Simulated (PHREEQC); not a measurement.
A made-up water analysis in mg/L, 20 °C, pH 6.78, pe 9.7: Na 0.955; K 0.559; Ca 0.36; Mg 0.449; Cl 0.34; S(6) as SO4 3.71; Alkalinity as HCO3 1.49; Ba 0.033; Sr 0.0993; Li 0.0043; Si as SiO2 0.00121.

Cl is adjusted to close the charge balance.
Valence states are taken as typed.

Equilibrium calculation in PHREEQC: ion-association model, phreeqc.dat.

Each row changes one thing in this solution. No solid was allowed to form.

```csv
case,HCO3- (mol/kgw),CO2 (mol/kgw),MgSO4 (mol/kgw),CaSO4 (mol/kgw),NaSO4- (mol/kgw),SrSO4 (mol/kgw),SI of Barite (BaSO4),SI of Quartz (SiO2)
as made,2.45e-5,9.66e-6,1.28e-7,5.19e-8,7.28e-9,7.03e-9,-1.20,-3.64
pH from 6.78 to 7.28 at the same alkalinity,2.43e-5,3.02e-6,1.28e-7,5.19e-8,7.28e-9,7.03e-9,-1.20,-3.64
temperature from 20 to 45 °C at the same typed pH,2.43e-5,7.73e-6,2.33e-7,6.15e-8,8.42e-9,9.20e-9,-1.42,-3.99
Ba from 0.033 to 0.066 mg/L,2.45e-5,9.66e-6,1.28e-7,5.19e-8,7.28e-9,7.03e-9,-0.90,-3.64
all concentrations times 4 at the same typed pH,9.76e-5,3.79e-5,1.77e-6,7.17e-7,1.08e-7,9.69e-8,-0.07,-3.04
K from 0.559 to 1.12 mg/L,2.45e-5,9.65e-6,1.28e-7,5.17e-8,7.27e-9,6.99e-9,-1.20,-3.64
```

Complexes and solids missing from the database can't appear. At this temperature some constants are extrapolated from 25 °C, and those without enthalpy data are left unchanged.
